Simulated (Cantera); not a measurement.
A Cantera script and what it prints.

```python
import numpy as np
import cantera as ct

gas_names = """
    H2 H2O2 NH3 H NO2
""".split()
cond_names = """
    Nb2O5(s) Nb2O5(L) Nb(cr) Nb(L) NbO(s) NbO(L)
""".split()


# ... load() reads the species with a 1 bar reference pressure and builds the phases ...
species = {s.name: s for s in load("nasa_gas.yaml", gas_names) + load("nasa_condensed.yaml", cond_names)}
# Each term lists the table entries of one substance; the one whose range holds T is used.
reactions = {
    '5 H2(g) + 2 Nb2O5 = 4 Nb + 5 H2O2(g)':
        [(-5, ['H2']), (-2, ['Nb2O5(s)', 'Nb2O5(L)']), (4, ['Nb(cr)', 'Nb(L)']), (5, ['H2O2'])],
    '2 Nb2O5 + 3 NH3(g) = 9 H(g) + 3 NO2(g) + 4 NbO':
        [(-2, ['Nb2O5(s)', 'Nb2O5(L)']), (-3, ['NH3']), (9, ['H']), (3, ['NO2']), (4, ['NbO(s)', 'NbO(L)'])],
}


def pick(names, T):
    return next(species[n] for n in names if species[n].thermo.min_temp <= T <= species[n].thermo.max_temp)


results = []
for label, terms in reactions.items():
    print(label)
    print("     T/K   dH/kJ  dS/(J/K)   dG/kJ   log10 K")
    for T in [300, 2025, 2125, 2225, 2325, 2425, 2525, 2625, 2725, 2825, 2925]:
        used = [(nu, pick(names, T)) for nu, names in terms]
        dH = sum(nu * s.thermo.h(T) for nu, s in used) / 1e6
        dS = sum(nu * s.thermo.s(T) for nu, s in used) / 1e3
        dG = dH - T * dS / 1e3
        logK = -dG * 1e6 / (ct.gas_constant * T * np.log(10))
        results.append((label, T, dH, dS, dG, logK, [s.name for _, s in used]))
        print(f"{T:8g} {dH:8.1f} {dS:8.1f} {dG:8.1f} {logK:8.2f}")
```

It prints:

```
5 H2(g) + 2 Nb2O5 = 4 Nb + 5 H2O2(g)
     T/K   dH/kJ  dS/(J/K)   dG/kJ   log10 K
     300   3117.4    389.7   3000.5  -522.42
    2025   2757.6    101.9   2551.2   -65.81
    2125   2742.7     94.7   2541.4   -62.47
    2225   2728.4     88.1   2532.2   -59.45
    2325   2714.6     82.1   2523.7   -56.70
    2425   2701.4     76.5   2515.8   -54.19
    2525   2688.8     71.4   2508.4   -51.89
    2625   2677.0     66.8   2501.5   -49.78
    2725   2665.9     62.7   2495.0   -47.83
    2825   2760.2     97.0   2486.1   -45.97
    2925   2746.0     92.1   2476.6   -44.23
2 Nb2O5 + 3 NH3(g) = 9 H(g) + 3 NO2(g) + 4 NbO
     T/K   dH/kJ  dS/(J/K)   dG/kJ   log10 K
     300   4323.0   1084.6   3997.6  -696.03
    2025   4147.9   1043.8   2034.2   -52.47
    2125   4138.3   1039.2   1930.0   -47.44
    2225   4470.4   1189.4   1824.0   -42.82
    2325   4461.2   1185.3   1705.3   -38.31
    2425   4451.8   1181.4   1586.9   -34.18
    2525   4442.2   1177.5   1469.0   -30.39
    2625   4432.6   1173.8   1351.4   -26.89
    2725   4422.8   1170.1   1234.2   -23.66
    2825   4413.0   1166.6   1117.4   -20.66
    2925   4403.1   1163.1   1000.9   -17.87
```

Cantera with NASA thermochemical tables; ideal gases at 1 bar, condensed phases pure. NbO: taken at fixed stoichiometry. Condensed species are held in their standard states even where they would react or evaporate.
